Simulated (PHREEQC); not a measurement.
Part of a PHREEQC output (ion-association model, wateq4f.dat) (species under 1e-09 mol/kgw left out):

```
Initial solution 1.

-----------------------------Solution composition------------------------------

	Elements           Molality       Moles

	Cl                8.700e-02   8.700e-02
	Li                8.700e-02   8.700e-02
	N(-3)             1.500e-04   1.500e-04

----------------------------Description of solution----------------------------

                                       pH  =   9.611      Charge balance
                                       pe  =   4.000
                        Activity of water  =   0.997
                 Ionic strength (mol/kgw)  =   8.705e-02
                       Mass of water (kg)  =   1.000e+00
                 Total alkalinity (eq/kg)  =   1.500e-04
                       Temperature (°C)  =  25.00
                  Electrical balance (eq)  =   1.227e-14
 Percent error, 100*(Cat-|An|)/(Cat+|An|)  =   0.00
                               Iterations  =   6
                                  Total H  = 1.110130e+02
                                  Total O  = 5.550627e+01

----------------------------Distribution of species----------------------------

                                               Log       Log       Log    mole V
   Species          Molality    Activity  Molality  Activity     Gamma  cm³/mol

   OH-             5.285e-05   4.080e-05    -4.277    -4.389    -0.112     (0)
   H2O             5.551e+01   9.970e-01     1.744    -0.001     0.000     18.07
Cl            8.700e-02
   Cl-             8.700e-02   6.737e-02    -1.060    -1.172    -0.111     (0)
Li            8.700e-02
   Li+             8.700e-02   6.988e-02    -1.060    -1.156    -0.095     (0)
N(-3)         1.500e-04
   NH3             9.715e-05   9.715e-05    -4.013    -4.013     0.000     (0)
   NH4+            5.285e-05   4.170e-05    -4.277    -4.380    -0.103     (0)

------------------------------Saturation indices-------------------------------

  Phase               SI** log IAP   log K(298 K,   1 atm)

  H2(g)           -27.22    -30.37   -3.15  H2
  H2O(g)           -1.51     -0.00    1.51  H2O
  NH3(g)           -5.78     -4.01    1.77  NH3
  O2(g)           -28.74    -31.64   -2.89  O2

**For a gas, SI = log10(fugacity). Fugacity = pressure * phi / 1 atm.
  For ideal gases, phi = 1.
```

Q: What share of the N does its main species hold, and what mean charge does dissolved N carry?

A: NH3 holds 65 % of the N; over all its species the charge per N is 0.35.

This is a speciation only: nothing precipitates in the calculation. Rows of some solids may be left out of the saturation table. The pe isn't typed and stays at its default of 4, so the indices of metals, sulfur and redox gases mean little.
